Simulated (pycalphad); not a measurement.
Source of the numbers: pycalphad with the COST 507 light-alloy database (1999); pressure 1 atm. The data set is of 1999 and partly superseded. Amounts are mole fractions of atoms.

Question: Give the equilibrium state of Hf-2.165C (wt.%) at 1950 K.

Answer: fcc, fraction 0.623, with 3.6 C wt.%; hcp, fraction 0.377, with 0.51 C wt.%.

Question: Give the equilibrium state of Hf-2.165C (wt.%) at 3075 K.

Answer: fcc, fraction 0.587, with 3.6 C wt.%; liquid, fraction 0.413, with 0.70 C wt.%.

The fcc model also describes the rock-salt carbide or nitride (TiC, TiN, HfC).
